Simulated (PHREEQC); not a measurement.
3 mol of Quartz (SiO2) reacts with 1 kg of water at 25 °C by the database's rate law, with 0.49 m² per mol, salt factor 1. Oxygen alone is held at its pressure in air (log pO2 = -0.68). CO2 from the air is kept out. Precipitation was switched off in this run.

Base run: PHREEQC, ion-association model, phreeqc.dat. Each further column changes one thing. The table gives dissolved Si (mol/kgw).

```json
[
 {"time (s)": "200000", "base": "5.97e-9", "surface area ten times larger": "5.97e-8", "temperature from 25 to 40 °C": "___"},
 {"time (s)": "502000", "base": "1.50e-8", "surface area ten times larger": "1.50e-7", "temperature from 25 to 40 °C": "8.53e-8"},
 {"time (s)": "2000000", "base": "5.97e-8", "surface area ten times larger": "5.95e-7", "temperature from 25 to 40 °C": "___"},
 {"time (s)": "7960000", "base": "2.37e-7", "surface area ten times larger": "2.35e-6", "temperature from 25 to 40 °C": "___"},
 {"time (s)": "2.00e7", "base": "5.95e-7", "surface area ten times larger": "5.80e-6", "temperature from 25 to 40 °C": "3.36e-6"},
 {"time (s)": "5.02e7", "base": "1.49e-6", "surface area ten times larger": "1.40e-5", "temperature from 25 to 40 °C": "___"},
 {"time (s)": "2.00e8", "base": "5.80e-6", "surface area ten times larger": "___", "temperature from 25 to 40 °C": "___"}
]
```

Question: Fill in the missing entries.

Answer: 
- 200000, temperature from 25 to 40 °C: 3.40e-8
- 2000000, temperature from 25 to 40 °C: 3.40e-7
- 7960000, temperature from 25 to 40 °C: 1.35e-6
- 5.02e7, temperature from 25 to 40 °C: 8.32e-6
- 2.00e8, surface area ten times larger: 4.55e-5
- 2.00e8, temperature from 25 to 40 °C: 3.08e-5

 Away from 25 °C the constants follow the database's enthalpies or fits; those with neither stay at their 25 °C values.
